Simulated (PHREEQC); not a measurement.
Part of a PHREEQC output (ion-association model, wateq4f.dat) (species under 1e-09 mol/kgw left out):

```
Initial solution 1.

-----------------------------Solution composition------------------------------

	Elements           Molality       Moles

	C(4)              1.448e-02   1.448e-02
	Fe(3)             2.900e-01   2.900e-01
	K                 2.900e-01   2.900e-01
	N(5)              8.700e-01   8.700e-01
	Na                1.400e-02   1.400e-02

----------------------------Description of solution----------------------------

                                       pH  =   3.056      Charge balance
                                       pe  =   4.000
                        Activity of water  =   0.977
                 Ionic strength (mol/kgw)  =   1.613e+00
                       Mass of water (kg)  =   1.000e+00
                 Total alkalinity (eq/kg)  =  -2.760e-01
                       Total CO2 (mol/kg)  =   1.448e-02
                       Temperature (°C)  =  20.00
                  Electrical balance (eq)  =   2.912e-12
 Percent error, 100*(Cat-|An|)/(Cat+|An|)  =   0.00
                               Iterations  =  15
                                  Total H  = 1.113188e+02
                                  Total O  = 5.845038e+01

----------------------------Distribution of species----------------------------

                                               Log       Log       Log    mole V
   Species          Molality    Activity  Molality  Activity     Gamma  cm³/mol

   H+              1.201e-03   8.795e-04    -2.920    -3.056    -0.135      0.00
   H2O             5.551e+01   9.767e-01     1.744    -0.010     0.000     18.05
C(4)          1.448e-02
   CO2             1.446e-02   2.097e-02    -1.840    -1.678     0.161     (0)
   HCO3-           1.524e-05   9.667e-06    -4.817    -5.015    -0.198     (0)
   NaHCO3          3.981e-08   5.772e-08    -7.400    -7.239     0.161     (0)
Fe(3)         2.900e-01
   FeOH+2          7.792e-02   1.142e-02    -1.108    -1.942    -0.834     (0)
   Fe3(OH)4+5      4.523e-02   5.011e-03    -1.345    -2.300    -0.956     (0)
   Fe+3            3.551e-02   2.149e-03    -1.450    -2.668    -1.218     (0)
   Fe2(OH)2+4      1.771e-02   4.332e-03    -1.752    -2.363    -0.612     (0)
   Fe(OH)2+        5.461e-03   3.463e-03    -2.263    -2.461    -0.198     (0)
   Fe(OH)3         2.738e-07   3.970e-07    -6.563    -6.401     0.161     (0)
K             2.900e-01
   K+              2.900e-01   1.679e-01    -0.538    -0.775    -0.237     (0)
N(5)          8.700e-01
   NO3-            8.700e-01   4.507e-01    -0.060    -0.346    -0.286     (0)
Na            1.400e-02
   Na+             1.400e-02   1.062e-02    -1.854    -1.974    -0.120     (0)
   NaHCO3          3.981e-08   5.772e-08    -7.400    -7.239     0.161     (0)

------------------------------Saturation indices-------------------------------

  Phase               SI** log IAP   log K(293 K,   1 atm)

  CO2(g)           -0.27     -1.68   -1.41  CO2
  Fe(OH)3(a)        1.58      6.47    4.89  Fe(OH)3
  Goethite          7.30      6.48   -0.82  FeOOH
  H2(g)           -14.11    -17.24   -3.13  H2
  H2O(g)           -1.65     -0.01    1.64  H2O
  Hematite         16.59     12.97   -3.62  Fe2O3
  Maghemite         6.58     12.97    6.39  Fe2O3
  Nahcolite        -6.39     -6.99   -0.59  NaHCO3
  Natron          -14.88    -16.38   -1.51  Na2CO3:10H2O
  O2(g)           -56.71    -59.56   -2.85  O2
  Thermonatrite   -16.45    -16.29    0.16  Na2CO3:H2O
  Trona           -22.72    -23.29   -0.57  NaHCO3:Na2CO3:2H2O

**For a gas, SI = log10(fugacity). Fugacity = pressure * phi / 1 atm.
  For ideal gases, phi = 1.
```

Q: What share of the Fe does its main species hold, and what mean charge does dissolved Fe carry?

A: Fe3(OH)4+5 holds 47 % of the Fe; over all its species the charge per Fe is 1.95.

This is a speciation only: nothing precipitates in the calculation. The solution is supersaturated, for example in Fe(OH)3(a), Hematite (slow to form), so a real one may precipitate; this is no full list. Caution: at this ionic strength the ion-association model is outside its range; a Pitzer model would be the better tool where its parameters exist. Rows of some solids may be left out of the saturation table. The pe isn't typed and stays at its default of 4, so the indices of metals, sulfur and redox gases mean little.
